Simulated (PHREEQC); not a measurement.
PHREEQC input (ion-association model, wateq4f.dat):

```
SOLUTION 1
  temp 25
  units mmol/kgw
  pH 7 charge
  S(6) 2.2
  N(5) 0.36
  Fe(3) 0.12
  B 2.5
END
```

Output (species under 1e-08 mol/kgw left out):

```
Initial solution 1.

-----------------------------Solution composition------------------------------

	Elements           Molality       Moles

	B                 2.500e-03   2.500e-03
	Fe(3)             1.200e-04   1.200e-04
	N(5)              3.600e-04   3.600e-04
	S(6)              2.200e-03   2.200e-03

----------------------------Description of solution----------------------------

                                       pH  =   2.435      Charge balance
                                       pe  =   4.000
                        Activity of water  =   1.000
                 Ionic strength (mol/kgw)  =   5.807e-03
                       Mass of water (kg)  =   1.000e+00
                 Total alkalinity (eq/kg)  =  -4.640e-03
                       Temperature (°C)  =  25.00
                  Electrical balance (eq)  =   5.134e-15
 Percent error, 100*(Cat-|An|)/(Cat+|An|)  =   0.00
                               Iterations  =  12
                                  Total H  = 1.110244e+02
                                  Total O  = 5.552361e+01

----------------------------Distribution of species----------------------------

                                               Log       Log       Log    mole V
   Species          Molality    Activity  Molality  Activity     Gamma  cm³/mol

   H+              3.953e-03   3.675e-03    -2.403    -2.435    -0.032      0.00
   H2O             5.551e+01   9.998e-01     1.744    -0.000     0.000     18.07
B             2.500e-03
   H3BO3           2.500e-03   2.503e-03    -2.602    -2.601     0.001     (0)
Fe(3)         1.200e-04
   FeSO4+          8.841e-05   8.165e-05    -4.054    -4.088    -0.035     (0)
   FeOH+2          1.505e-05   1.095e-05    -4.822    -4.961    -0.138     (0)
   Fe+3            1.203e-05   6.232e-06    -4.920    -5.205    -0.285     (0)
   Fe(SO4)2-       2.315e-06   2.134e-06    -5.636    -5.671    -0.035     (0)
   FeHSO4+2        1.111e-06   8.035e-07    -5.954    -6.095    -0.141     (0)
   Fe(OH)2+        1.067e-06   9.863e-07    -5.972    -6.006    -0.034     (0)
   Fe2(OH)2+4      1.181e-08   3.226e-09    -7.928    -8.491    -0.564     (0)
N(5)          3.600e-04
   NO3-            3.600e-04   3.312e-04    -3.444    -3.480    -0.036     (0)
S(6)          2.200e-03
   SO4-2           1.643e-03   1.195e-03    -2.784    -2.923    -0.138     (0)
   HSO4-           4.627e-04   4.269e-04    -3.335    -3.370    -0.035     (0)
   FeSO4+          8.841e-05   8.165e-05    -4.054    -4.088    -0.035     (0)
   Fe(SO4)2-       2.315e-06   2.134e-06    -5.636    -5.671    -0.035     (0)
   FeHSO4+2        1.111e-06   8.035e-07    -5.954    -6.095    -0.141     (0)

------------------------------Saturation indices-------------------------------

  Phase               SI** log IAP   log K(298 K,   1 atm)

  Fe(OH)3(a)       -2.79      2.10    4.89  Fe(OH)3
  Goethite          3.10      2.10   -1.00  FeOOH
  H2(g)           -12.87    -16.02   -3.15  H2
  H2O(g)           -1.51     -0.00    1.51  H2O
  Hematite          8.21      4.20   -4.01  Fe2O3
  JarositeH        -3.90     -9.29   -5.39  (H3O)Fe3(SO4)2(OH)6
  Maghemite        -2.19      4.20    6.39  Fe2O3
  O2(g)           -57.45    -60.34   -2.89  O2

**For a gas, SI = log10(fugacity). Fugacity = pressure * phi / 1 atm.
  For ideal gases, phi = 1.
```

Precipitation was switched off in this run. Saturation is exceeded, for instance for Hematite (slow to form), Goethite (slow to form); the values hold only as long as no solid forms. Rows of some solids may be left out of the saturation table. The pe isn't typed and stays at its default of 4, so the indices of metals, sulfur and redox gases mean little.
